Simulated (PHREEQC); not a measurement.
0.026 g of hydrous ferric oxide (600 m²/g; 0.2 weak and 0.005 strong sites per Fe, Dzombak-Morel constants, diffuse double layer) in 1 kg of water with 0.001 mol/kgw of an inert sodium salt and 1.3e-07 mol/kgw NaAsO2 and 1.5e-07 mol/kgw Na2HAsO4, at 25 °C; the pH is set by adding NaOH or the inert anion's acid. No oxygen is let in. The system is closed to CO2. Precipitation was switched off in this run.

Base run: PHREEQC, ion-association model, wateq4f.dat. Each further column changes one thing. The table gives As sorbed (%).

```csv
pH,base,no electrostatic term (-no_edl),background salt from 0.001 to 0.0001 mol/kgw,oxide from 0.026 to 0.13 g/kgw,0.00014 mol/kgw NaH2PO4 added
4,90.4,0.0,91.5,97.9,0.0
5.12,91.7,0.0,91.9,98.2,0.0
5.88,91.9,28.9,92.0,98.3,0.0
7,91.9,…,91.9,98.3,0.0
8.12,90.9,91.0,91.0,…,…
8.88,79.8,83.3,80.0,…,…
10,0.0,12.6,0.0,15.0,0.0
```

**Question.** Complete the blanks.

**Answer.** 
- 7, no electrostatic term (-no_edl): 81.1
- 8.12, oxide from 0.026 to 0.13 g/kgw: 98.1
- 8.12, 0.00014 mol/kgw NaH2PO4 added: 16.3
- 8.88, oxide from 0.026 to 0.13 g/kgw: 95.7
- 8.88, 0.00014 mol/kgw NaH2PO4 added: 19.3

 H3PO4, which wateq4f.dat lacks, is added to it with the constant of phreeqc.dat.
